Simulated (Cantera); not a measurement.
Predominance diagram of Ca at 850 K against the partial pressures of O₂ and F₂ (log10, bar). Standard-state values (1 bar) from the NASA 1993 polynomials, evaluated with Cantera. Candidates: Ca(s), CaF₂(s), CaO(s). Only these pure phases compete in this equilibrium. Not in the tables: oxide halides.

Q: Which phase is stable at these pairs, and which metal-bearing vapour leads over it? (-8.8, -23); (-38, -5); (-40, -11); (-20.5, -41); (-4.9, 1); (-16.6, -29); (-20.5, -5)

A: 
| log p(O₂) | log p(F₂) | phase | chief vapour | log p (bar) |
|---|---|---|---|---|
| -8.8 | -23 | CaF₂(s) | CaF₂ | -16.8 |
| -38 | -5 | CaF₂(s) | CaF₂ | -16.8 |
| -40 | -11 | CaF₂(s) | CaF₂ | -16.8 |
| -20.5 | -41 | CaF₂(s) | CaF₂ | -16.8 |
| -4.9 | 1 | CaF₂(s) | CaF₂ | -16.8 |
| -16.6 | -29 | CaF₂(s) | CaF₂ | -16.8 |
| -20.5 | -5 | CaF₂(s) | CaF₂ | -16.8 |
